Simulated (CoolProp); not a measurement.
A single-stage vapour-compression cycle with CF3OCH3 (HFE-143m): evaporating at 252.15 K (dew point), condensing at 284.15 K (bubble point), superheat 10 K, subcooling 8 K, compressor efficiency 0.75, no pressure losses. Each further row changes one setting.

Model: reference Helmholtz-energy equation of state, Akasaka 2012, in CoolProp.

```tsv
case	cooling COP	pressure ratio	discharge temperature (K)	refrigerating effect (kJ/kg)	volumetric capacity (kJ/m³)
as stated	5.48	3.29	305.7	189	1030
evaporating temperature 257.15 K	6.76	2.67	303.4	192	1270
condensing temperature 279.15 K	6.64	2.79	299.5	196	1060
subcooling 13 K	5.69	3.29	305.7	195	1060
superheat 20 K	5.49	3.29	316.2	198	1030
compressor efficiency 0.65	4.75	3.29	311.0	189	1030
```
